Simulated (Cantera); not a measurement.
A freely propagating, adiabatic, planar premixed flame of C2H6 : O2 : N2 = 1 : 4.49 : 16.2 (molar parts), equivalence ratio 0.78, unburnt at 300 K and 128 Torr; multicomponent transport, grid criteria slope 0.08 and curve 0.16, no radiation.

Computed with Cantera and GRI-Mech 3.0 (53 species, 325 reactions). Burning velocities carry a grid error of a few per cent, more on coarse grids.

### Question
Predict: laminar burning velocity; thermal thickness; peak x(CH4); peak x(H2); peak x(C2H).

### Answer
| Property | Value |
|---|---|
| laminar burning velocity | 48.5 cm/s |
| thermal thickness | 1.92 mm |
| peak x(CH4) | 0.00140 |
| peak x(H2) | 0.0143 |
| peak x(C2H) | 2.33e-7 |
